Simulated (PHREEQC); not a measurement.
PHREEQC input (ion-association model, wateq4f.dat):

```
SOLUTION_MASTER_SPECIES
  An  An-  0  An  62.0  # stands for a non-complexing anion
SOLUTION_SPECIES
  An- = An-
    -log_k 0
    -gamma 3.0 0
PHASES
  Fix_H+
    H+ = H+
    -log_k 0
SOLUTION 1
  temp 25
  units mmol/kgw
  pH 7 charge
  F 0.041
  Na 100.041
  Cl 0.065
  Pb 0.029
  Ba 0.0035
  An 100
END
SELECTED_OUTPUT 1
  -reset false
  -pH true
  -pe true
  -ionic_strength true
  -water true
  -totals Ba Cl F Na Pb
  -molalities Hfo_wOH Hfo_wOH2+ Hfo_wO- Hfo_sOH Hfo_sOH2+ Hfo_sO- Hfo_sOPb+ Hfo_wOPb+ Hfo_wF Hfo_wOHF-
    Hfo_sOHBa+2 Hfo_wOBa+
  -saturation_indices BaF2 PbF2 Matlockite Litharge Cotunnite Laurionite Halite
USER_PUNCH 1
  -headings sigma psi
  10 PUNCH EDL("sigma", "Hfo"), EDL("psi", "Hfo")
PRINT
  -reset false
USE solution 1
SURFACE 1
  Hfo_wOH 2.24719e-05 600 0.01
  Hfo_sOH 5.61798e-07
EQUILIBRIUM_PHASES 1
  Fix_H+ -3 HAn 10
    -force_equality true
  O2(g) -0.68 10
END
# ... the last block is repeated for the other 12 points of pH, with NaOH or the acid as the point needs
```

Selected output (columns that matter, 13 of 13 rows; pH added in front):

```
pH	mu	F	Na	Pb	m_Hfo_wOH	m_Hfo_wOH2+	si_BaF2	si_PbF2	si_Matlockite	si_Litharge	si_Cotunnite	si_Halite	sigma	psi
3	0.10136	3.8756e-05	0.10004	2.8987e-05	3.1744e-07	1.991e-05	-9.8477	-7.2541	-4.7061	-11.69	-8.8081	-6.9933	0.32822	0.14745
3.5	0.10053	3.8057e-05	0.10004	2.8893e-05	8.2906e-07	1.8699e-05	-9.4813	-6.8893	-4.5236	-10.691	-8.8078	-6.9927	0.3064	0.14415
4	0.10027	3.7936e-05	0.10004	2.8613e-05	2.044e-06	1.7357e-05	-9.3174	-6.7298	-4.4457	-9.6947	-8.8116	-6.9925	0.28024	0.13967
4.5	0.10018	3.8302e-05	0.10004	2.845e-05	4.3341e-06	1.5396e-05	-9.249	-6.6639	-4.414	-8.6972	-8.814	-6.9924	0.24321	0.13248
5	0.10015	3.895e-05	0.10004	2.8305e-05	7.5052e-06	1.2678e-05	-9.2146	-6.632	-4.3992	-7.6997	-8.8164	-6.9924	0.19772	0.122
5.5	0.10014	3.9632e-05	0.10004	2.7477e-05	1.0635e-05	9.2267e-06	-9.1931	-6.6243	-4.4022	-6.7134	-8.8301	-6.9924	0.15429	0.10954
6	0.10013	4.0113e-05	0.10004	2.42e-05	1.1992e-05	4.645e-06	-9.1805	-6.6696	-4.4538	-5.7713	-8.888	-6.9924	0.12908	0.10068
6.5	0.10012	4.0354e-05	0.10005	1.966e-05	9.9587e-06	1.2078e-06	-9.1746	-6.7625	-4.5496	-4.8701	-8.9867	-6.9923	0.12974	0.10093
7	0.10012	4.0595e-05	0.10006	1.6454e-05	5.9705e-06	2.0918e-07	-9.1692	-6.8605	-4.6502	-3.9734	-9.0899	-6.9922	0.13598	0.10326
7.5	0.10012	4.0814e-05	0.10006	1.473e-05	2.8155e-06	3.1688e-08	-9.1645	-6.9777	-4.7698	-3.0954	-9.2119	-6.9922	0.13487	0.10285
8	0.10011	4.0929e-05	0.10007	1.4225e-05	1.247e-06	5.136e-09	-9.162	-7.1692	-4.9626	-2.2894	-9.4059	-6.9921	0.12501	0.099101
8.5	0.10011	4.0974e-05	0.10008	1.4483e-05	6.0943e-07	1.0797e-09	-9.161	-7.4989	-5.2926	-1.62	-9.7364	-6.9921	0.10635	0.091196
9	0.10012	4.0991e-05	0.10009	1.5111e-05	3.4882e-07	3.1726e-10	-9.1607	-7.9866	-5.7806	-1.1081	-10.225	-6.992	0.081932	0.078748
```

The oxide is taken as insoluble; below pH 4 it would dissolve.
